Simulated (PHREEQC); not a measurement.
Part of a PHREEQC output (ion-association model, wateq4f.dat) (species under 1e-09 mol/kgw left out):

```
Initial solution 1.

-----------------------------Solution composition------------------------------

	Elements           Molality       Moles

	C(4)              6.525e-06   6.525e-06  Equilibrium with CO2(g)
	K                 4.900e-03   4.900e-03
	N(5)              1.300e-02   1.300e-02
	P                 4.900e-03   4.900e-03
	Si                1.700e-06   1.700e-06

----------------------------Description of solution----------------------------

                                       pH  =   2.051      Charge balance
                                       pe  =   4.000
                        Activity of water  =   0.999
                 Ionic strength (mol/kgw)  =   1.484e-02
                       Mass of water (kg)  =   1.000e+00
                 Total alkalinity (eq/kg)  =  -1.300e-02
                       Total CO2 (mol/kg)  =   6.525e-06
                       Temperature (°C)  =  60.00
                  Electrical balance (eq)  =  -9.395e-14
 Percent error, 100*(Cat-|An|)/(Cat+|An|)  =  -0.00
                               Iterations  =  10
                                  Total H  = 1.110352e+02
                                  Total O  = 5.556484e+01

----------------------------Distribution of species----------------------------

                                               Log       Log       Log    mole V
   Species          Molality    Activity  Molality  Activity     Gamma  cm³/mol

   H+              9.935e-03   8.882e-03    -2.003    -2.051    -0.049      0.00
   H2O             5.551e+01   9.994e-01     1.744    -0.000     0.000     18.32
C(4)          6.525e-06
   CO2             6.524e-06   6.547e-06    -5.185    -5.184     0.001     (0)
K             4.900e-03
   K+              4.900e-03   4.288e-03    -2.310    -2.368    -0.058     (0)
N(5)          1.300e-02
   NO3-            1.300e-02   1.134e-02    -1.886    -1.945    -0.059     (0)
P             4.900e-03
   H3PO4           3.065e-03   3.075e-03    -2.514    -2.512     0.001     (0)
   H2PO4-          1.835e-03   1.619e-03    -2.736    -2.791    -0.055     (0)
   HPO4-2          2.243e-08   1.349e-08    -7.649    -7.870    -0.221     (0)
Si            1.700e-06
   H4SiO4          1.700e-06   1.706e-06    -5.770    -5.768     0.001     (0)

------------------------------Saturation indices-------------------------------

  Phase               SI** log IAP   log K(333 K,   1 atm)

  Chalcedony       -2.58     -5.77   -3.19  SiO2
  CO2(g)           -3.40     -5.18   -1.78  CO2
  Cristobalite     -2.60     -5.77   -3.16  SiO2
  H2(g)           -12.10    -15.39   -3.29  H2
  H2O(g)           -0.70     -0.00    0.70  H2O
  O2(g)           -48.43    -51.49   -3.06  O2
  Quartz           -2.25     -5.77   -3.52  SiO2
  Silicagel        -3.09     -5.77   -2.68  SiO2
  SiO2(a)          -3.31     -5.77   -2.45  SiO2

**For a gas, SI = log10(fugacity). Fugacity = pressure * phi / 1 atm.
  For ideal gases, phi = 1.
```

### Question
What share of the P does its main species hold, and what mean charge does dissolved P carry?

### Answer
H3PO4 holds 63 % of the P; over all its species the charge per P is -0.37.

Precipitation was switched off in this run. Species that the database lacks are ignored. H3PO4, which wateq4f.dat lacks, is added to it with the constant of phreeqc.dat. Constants without temperature data keep their 25 °C values here. Rows of some solids may be left out of the saturation table. The pe isn't typed and stays at its default of 4, so the indices of metals, sulfur and redox gases mean little. Solids whose constants lack an enthalpy keep their 25 °C log K in the table.
